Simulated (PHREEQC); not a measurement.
PHREEQC input (ion-association model, wateq4f.dat):

```
SOLUTION 1
  temp 25
  units mmol/kgw
  pH 7 charge
  S(6) 14
  Ag 28
END
```

Output (species under 1e-08 mol/kgw left out):

```
Initial solution 1.

-----------------------------Solution composition------------------------------

	Elements           Molality       Moles

	Ag                2.800e-02   2.800e-02
	S(6)              1.400e-02   1.400e-02

----------------------------Description of solution----------------------------

                                       pH  =   6.869      Charge balance
                                       pe  =   4.000
                        Activity of water  =   0.999
                 Ionic strength (mol/kgw)  =   3.644e-02
                       Mass of water (kg)  =   1.000e+00
                 Total alkalinity (eq/kg)  =   4.592e-18
                       Temperature (°C)  =  25.00
                  Electrical balance (eq)  =  -1.218e-14
 Percent error, 100*(Cat-|An|)/(Cat+|An|)  =  -0.00
                               Iterations  =   4
                                  Total H  = 1.110124e+02
                                  Total O  = 5.556222e+01

----------------------------Distribution of species----------------------------

                                               Log       Log       Log    mole V
   Species          Molality    Activity  Molality  Activity     Gamma  cm³/mol

   H+              1.559e-07   1.351e-07    -6.807    -6.869    -0.062      0.00
   OH-             8.901e-08   7.406e-08    -7.051    -7.130    -0.080     (0)
   H2O             5.551e+01   9.993e-01     1.744    -0.000     0.000     18.07
Ag            2.800e-02
   Ag+             2.522e-02   2.116e-02    -1.598    -1.674    -0.076     (0)
   AgSO4-          2.779e-03   2.332e-03    -2.556    -2.632    -0.076     (0)
   AgOH            1.553e-07   1.566e-07    -6.809    -6.805     0.004     (0)
S(6)          1.400e-02
   SO4-2           1.122e-02   5.651e-03    -1.950    -2.248    -0.298     (0)
   AgSO4-          2.779e-03   2.332e-03    -2.556    -2.632    -0.076     (0)
   HSO4-           8.839e-08   7.421e-08    -7.054    -7.130    -0.076     (0)

------------------------------Saturation indices-------------------------------

  Phase               SI** log IAP   log K(298 K,   1 atm)

  Ag2O             -2.19     10.39   12.58  Ag2O
  AgMetal           7.84     -5.67  -13.51  Ag
  H2(g)           -21.74    -24.89   -3.15  H2
  H2O(g)           -1.51     -0.00    1.51  H2O
  O2(g)           -39.71    -42.60   -2.89  O2

**For a gas, SI = log10(fugacity). Fugacity = pressure * phi / 1 atm.
  For ideal gases, phi = 1.
```

This is a speciation only: nothing precipitates in the calculation. Species that the database lacks are ignored. Rows of some solids may be left out of the saturation table. The pe isn't typed and stays at its default of 4, so the indices of metals, sulfur and redox gases mean little.
